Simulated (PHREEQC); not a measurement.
Make-up at 25 °C: 0.12 mmol/kgw CuCl2, 1.8 mmol/kgw HCl and 22 mmol/kgw Na2SO4. It is in equilibrium with CO2 at log p = -1 (atm). Otherwise closed; pH follows from the charge balance.

Computed with PHREEQC (ion-association model, wateq4f.dat).

Question: Give the saturation index SI = log(IAP/K) of Mirabilite (Na2SO4:10H2O), Halite (NaCl), Tenorite (CuO), before anything precipitates. Which could form?

Answer: Mirabilite -3.90; Halite -5.84; Tenorite -5.96. All of them are undersaturated. (pH 3.08.)

A positive SI says that a solid can form, not how fast.
